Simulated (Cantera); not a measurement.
A closed system holds: 1 mol acetone, 34 mol H₂, equilibrated at 923.15 K and 1.00 bar.

Method: chemical equilibrium by Gibbs-energy minimisation in Cantera with the NASA 1993 tables (ideal gas, pure condensed phases). The feed counts by its element totals alone. Kinetics and transport are ignored.

```csv
species,before,after
H₂,0.891,0.971
CO,0.00679,0.0263
H,<1e-9,0.00158
CH₄,0.0799,0.000402
H₂O,0.0215,3.02e-6
C₂H₂ (acetylene),<1e-9,0.000736
CO₂,0.000335,1.79e-8
CH₃,<1e-9,1.30e-5
"C(graphite), mol",0,1.93
```
Gas species are given as mole fractions.

Question: Which change was made?
A. temperature from 923.15 K to 1998 K
B. temperature from 923.15 K to 1473.15 K
C. acetone replaced by C₂H₅OH
D. pressure from 1.00 bar to 0.100 bar

Answer: A, temperature from 923.15 K to 1998 K
